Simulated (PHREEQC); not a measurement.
PHREEQC input (ion-association model, phreeqc.dat):

```
SOLUTION 1
  temp 25
  units mg/kgw
  pH 3.39
  pe 8.7
  Na 305
  K 1.18
  Ca 19.7
  Mg 313
  Cl 228 charge
  S(6) 1610 as SO4
  Mn(2) 0.292
END
```

Output:

```
Initial solution 1.

-----------------------------Solution composition------------------------------

	Elements           Molality       Moles

	Ca                4.915e-04   4.915e-04
	Cl                7.249e-03   7.249e-03  Charge balance
	K                 3.018e-05   3.018e-05
	Mg                1.287e-02   1.287e-02
	Mn(2)             5.315e-06   5.315e-06
	Na                1.327e-02   1.327e-02
	S(6)              1.676e-02   1.676e-02

----------------------------Description of solution----------------------------

                                       pH  =   3.390
                                       pe  =   8.700
    Specific Conductance (µS/cm,  25°C)  = 3264
                        Density (g/cm³)  =   0.99939
                               Volume (L)  =   1.00312
                        Activity of water  =   0.999
                 Ionic strength (mol/kgw)  =   5.015e-02
                       Mass of water (kg)  =   1.000e+00
                 Total alkalinity (eq/kg)  =  -7.287e-04
                       Temperature (°C)  =  25.00
                  Electrical balance (eq)  =  -1.118e-10
 Percent error, 100*(Cat-|An|)/(Cat+|An|)  =  -0.00
                               Iterations  =   8
                                  Total H  = 1.110132e+02
                                  Total O  = 5.557326e+01

----------------------------Distribution of species----------------------------

                                               Log       Log       Log    mole V
   Species          Molality    Activity  Molality  Activity     Gamma  cm³/mol

   H+              4.772e-04   4.074e-04    -3.321    -3.390    -0.069      0.00
   OH-             3.060e-11   2.483e-11   -10.514   -10.605    -0.091     -3.87
   H2O             5.551e+01   9.992e-01     1.744    -0.000     0.000     18.07
Ca            4.915e-04
   Ca+2            3.429e-04   1.620e-04    -3.465    -3.791    -0.326    -17.62
   CaSO4           1.481e-04   1.499e-04    -3.829    -3.824     0.005      7.50
   CaHSO4+         4.887e-07   4.013e-07    -6.311    -6.397    -0.086     (0)
   CaOH+           8.030e-14   6.593e-14   -13.095   -13.181    -0.086     (0)
Cl            7.249e-03
   Cl-             7.249e-03   5.901e-03    -2.140    -2.229    -0.089     18.25
   MnCl+           5.131e-08   4.233e-08    -7.290    -7.373    -0.084     -2.97
   MnCl2           1.078e-10   1.091e-10    -9.967    -9.962     0.005     85.89
   MnCl3-          2.148e-13   1.773e-13   -12.668   -12.751    -0.084     43.65
H(0)          9.247e-28
   H2              4.624e-28   4.677e-28   -27.335   -27.330     0.005     28.61
K             3.018e-05
   K+              2.913e-05   2.368e-05    -4.536    -4.626    -0.090      9.17
   KSO4-           1.045e-06   8.655e-07    -5.981    -6.063    -0.082     34.29
Mg            1.287e-02
   Mg+2            8.131e-03   3.935e-03    -2.090    -2.405    -0.315    -21.31
   MgSO4           4.744e-03   4.799e-03    -2.324    -2.319     0.005      5.84
   MgOH+           4.186e-11   3.504e-11   -10.378   -10.455    -0.077     (0)
Mn(2)         5.315e-06
   Mn+2            3.653e-06   1.761e-06    -5.437    -5.754    -0.317    -18.73
   MnSO4           1.610e-06   1.629e-06    -5.793    -5.788     0.005     22.54
   MnCl+           5.131e-08   4.233e-08    -7.290    -7.373    -0.084     -2.97
   MnCl2           1.078e-10   1.091e-10    -9.967    -9.962     0.005     85.89
   MnCl3-          2.148e-13   1.773e-13   -12.668   -12.751    -0.084     43.65
   MnOH+           1.346e-13   1.110e-13   -12.871   -12.955    -0.084     (0)
   Mn(OH)3-        4.991e-31   4.118e-31   -30.302   -30.385    -0.084     (0)
Na            1.327e-02
   Na+             1.293e-02   1.066e-02    -1.888    -1.972    -0.084     -1.21
   NaSO4-          3.356e-04   2.781e-04    -3.474    -3.556    -0.082     15.45
   NaOH            2.617e-23   2.647e-23   -22.582   -22.577     0.005     (0)
O(0)          3.761e-38
   O2              1.881e-38   1.902e-38   -37.726   -37.721     0.005     30.40
S(6)          1.676e-02
   SO4-2           1.128e-02   5.203e-03    -1.948    -2.284    -0.336     15.24
   MgSO4           4.744e-03   4.799e-03    -2.324    -2.319     0.005      5.84
   NaSO4-          3.356e-04   2.781e-04    -3.474    -3.556    -0.082     15.45
   HSO4-           2.510e-04   2.061e-04    -3.600    -3.686    -0.086     40.45
   CaSO4           1.481e-04   1.499e-04    -3.829    -3.824     0.005      7.50
   MnSO4           1.610e-06   1.629e-06    -5.793    -5.788     0.005     22.54
   KSO4-           1.045e-06   8.655e-07    -5.981    -6.063    -0.082     34.29
   CaHSO4+         4.887e-07   4.013e-07    -6.311    -6.397    -0.086     (0)

------------------------------Saturation indices-------------------------------

  Phase               SI** log IAP   log K(298 K,   1 atm)

  Gypsum           -1.49     -6.08   -4.58  CaSO4:2H2O
  H2(g)           -24.23    -27.33   -3.10  H2
  H2O(g)           -1.50     -0.00    1.50  H2O
  Halite           -5.77     -4.20    1.57  NaCl
  Hausmannite     -33.77     27.26   61.03  Mn3O4
  Manganite       -12.22     13.12   25.34  MnOOH
  O2(g)           -34.83    -37.72   -2.89  O2
  Pyrochroite     -14.17      1.03   15.20  Mn(OH)2
  Pyrolusite      -16.18     25.20   41.38  MnO2:H2O
  Sylvite          -7.75     -6.85    0.90  KCl

**For a gas, SI = log10(fugacity). Fugacity = pressure * phi / 1 atm.
  For ideal gases, phi = 1.
```

Precipitation was switched off in this run. Rows of some solids may be left out of the saturation table.
